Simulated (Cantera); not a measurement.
Feed: 1 mol HMDSO, 0.32 mol O₃, 1.4 mol N₂.

Points: T (K) = 548, 698, 848, 998, 1148, 1298, 1448, 1598, 1748, 1898; P (Pa) = 5, 26, 140, 710, 3700, 19000, 100000.

Cantera's Mixture.equilibrate('TP', solver="vcs", rtol=1e-11, max_steps=5000) on the NASA tables stopped like this:

```
ERROR: FAILURE its = 5001!

*******************************************************************************
CanteraError thrown by MultiPhase::equilibrate:
VCS solver failed. Return code: -1
*******************************************************************************
```

Task: What got this run through?

Result: Several could match; the one computed here: The failure is numerical, not chemical. The same input converged with solver="gibbs", rtol=1e-10, max_steps=50000, and the result passed a check of the equilibrium conditions:
```
    548          5  C(gr) + SiO2(Lqz) + Si2N2O(s)
    698          5  C(gr) + SiO2(Lqz) + Si2N2O(s)
    848          5  C(gr) + SiO2(hqz) + Si2N2O(s)
    998          5  C(gr) + SiO2(hqz) + Si2N2O(s)
   1148          5  C(gr) + Si2N2O(s)
   1298          5  C(gr) + SiC(b)
   1448          5  C(gr) + SiC(b)
   1598          5  C(gr) + SiC(b)
   1748          5  C(gr) + SiC(b)
   1898          5  C(gr) + SiC(b)
    548         26  C(gr) + SiO2(Lqz) + Si2N2O(s)
    698         26  C(gr) + SiO2(Lqz) + Si2N2O(s)
    848         26  C(gr) + SiO2(hqz) + Si2N2O(s)
    998         26  C(gr) + SiO2(hqz) + Si2N2O(s)
   1148         26  C(gr) + Si2N2O(s)
   1298         26  C(gr) + SiC(b) + Si2N2O(s)
   1448         26  C(gr) + SiC(b)
   1598         26  C(gr) + SiC(b)
   1748         26  C(gr) + SiC(b)
   1898         26  C(gr) + SiC(b)
    548        140  C(gr) + SiO2(Lqz) + Si2N2O(s)
    698        140  C(gr) + SiO2(Lqz) + Si2N2O(s)
    848        140  C(gr) + SiO2(hqz) + Si2N2O(s)
    998        140  C(gr) + SiO2(hqz) + Si2N2O(s)
   1148        140  C(gr) + Si2N2O(s)
   1298        140  C(gr) + Si2N2O(s)
   1448        140  C(gr) + SiC(b)
   1598        140  C(gr) + SiC(b)
   1748        140  C(gr) + SiC(b)
   1898        140  C(gr) + SiC(b)
    548        710  C(gr) + SiO2(Lqz) + Si2N2O(s)
    698        710  C(gr) + SiO2(Lqz) + Si2N2O(s)
    848        710  C(gr) + SiO2(hqz) + Si2N2O(s)
    998        710  C(gr) + SiO2(hqz) + Si2N2O(s)
   1148        710  C(gr) + SiO2(hqz) + Si2N2O(s)
   1298        710  C(gr) + Si2N2O(s)
   1448        710  C(gr) + SiC(b) + Si2N2O(s)
   1598        710  C(gr) + SiC(b)
   1748        710  C(gr) + SiC(b)
   1898        710  C(gr) + SiC(b)
    548       3700  C(gr) + SiO2(Lqz) + Si2N2O(s)
    698       3700  C(gr) + SiO2(Lqz) + Si2N2O(s)
    848       3700  C(gr) + SiO2(hqz) + Si2N2O(s)
    998       3700  C(gr) + SiO2(hqz) + Si2N2O(s)
   1148       3700  C(gr) + SiO2(hqz) + Si2N2O(s)
   1298       3700  C(gr) + Si2N2O(s)
   1448       3700  C(gr) + Si2N2O(s)
   1598       3700  C(gr) + SiC(b)
   1748       3700  C(gr) + SiC(b)
   1898       3700  C(gr) + SiC(b)
    548    1.9e+04  C(gr) + SiO2(Lqz) + Si2N2O(s)
    698    1.9e+04  C(gr) + SiO2(Lqz) + Si2N2O(s)
    848    1.9e+04  C(gr) + SiO2(hqz) + Si2N2O(s)
    998    1.9e+04  C(gr) + SiO2(hqz) + Si2N2O(s)
   1148    1.9e+04  C(gr) + SiO2(hqz) + Si2N2O(s)
   1298    1.9e+04  C(gr) + SiO2(hqz) + Si2N2O(s)
   1448    1.9e+04  C(gr) + Si2N2O(s)
   1598    1.9e+04  C(gr) + Si2N2O(s)
   1748    1.9e+04  C(gr) + SiC(b)
   1898    1.9e+04  C(gr) + SiC(b)
    548      1e+05  C(gr) + SiO2(Lqz) + Si2N2O(s)
    698      1e+05  C(gr) + SiO2(Lqz) + Si2N2O(s)
    848      1e+05  C(gr) + SiO2(hqz) + Si2N2O(s)
    998      1e+05  C(gr) + SiO2(hqz) + Si2N2O(s)
   1148      1e+05  C(gr) + SiO2(hqz) + Si2N2O(s)
   1298      1e+05  C(gr) + SiO2(hqz) + Si2N2O(s)
   1448      1e+05  C(gr) + SiO2(hqz) + Si2N2O(s)
   1598      1e+05  C(gr) + Si2N2O(s)
   1748      1e+05  C(gr) + SiC(b) + Si2N2O(s)
   1898      1e+05  C(gr) + SiC(b)
```

The gas is ideal and each condensed phase is pure. The feed counts by its element totals alone. N2 is the only nitrogen source here; it is nearly inert below about 1500 K, so the nitride shown seldom forms there in practice. Mutual solubility and eutectic melting of coexisting phases are not modelled. The tables hold silica as quartz up to 1696 K and as liquid above; real silica turns to tridymite and cristobalite and melts near 1996 K.
